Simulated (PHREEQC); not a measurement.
Solution (63 °C): 59 mmol/kgw Al2(SO4)3 and 7.8 mmol/kgw MgSO4. Closed to the air; pH follows from the charge balance.

Computed with PHREEQC (ion-association model, phreeqc.dat).

Question: Give the saturation index SI = log(IAP/K) of Al(OH)3(a) (Al(OH)3), Gibbsite (Al(OH)3), before anything precipitates. Which could form?

Answer: Al(OH)3(a) -1.01; Gibbsite +1.37. Supersaturated: Gibbsite. (pH 3.53.)

Away from 25 °C the constants follow the database's enthalpies or fits; those with neither stay at their 25 °C values.

A positive SI says that a solid can form, not how fast.
